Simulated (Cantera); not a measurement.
A perfectly stirred reactor is fed with CH2O : O2 : N2 = 0.0024 : 0.0058 : 1 (molar parts), at 10.0 bar; it is held at 1525 K, and followed from long to short residence time.

Detailed kinetics in Cantera: GRI-Mech 3.0 (53 species, 325 reactions).

Task: What does this change do: 0.055 parts CH4 added?

Result: 
| quantity | before | after |
|---|---|---|
| x(CH2O) at τ = 0.420 s | 2.27e-7 | 2.36e-6 |
| x(O2) at τ = 0.420 s | 0.00338 | 8.07e-5 |
| x(HO2) at τ = 0.420 s | 1.43e-7 | 1.66e-8 |
| x(CO2) at τ = 0.420 s | 0.00236 | 0.000316 |
| x(H2O2) at τ = 0.420 s | 1.83e-9 | 4.88e-10 |
| x(CH2O) at τ = 14.0 ms | 2.29e-6 | 8.11e-5 |
| x(O2) at τ = 14.0 ms | 0.00345 | 0.00224 |
| x(HO2) at τ = 14.0 ms | 1.20e-6 | 2.41e-7 |
| x(CO2) at τ = 14.0 ms | 0.00219 | 0.000174 |
| x(H2O2) at τ = 14.0 ms | 1.04e-8 | 7.10e-9 |
GRI-Mech 3.0 stops at C3 and has no aromatics, soot or wall deposition, so with more carbon than oxygen in the feed, carbon stays in small species such as C2H2 where larger ones or solid carbon would form.
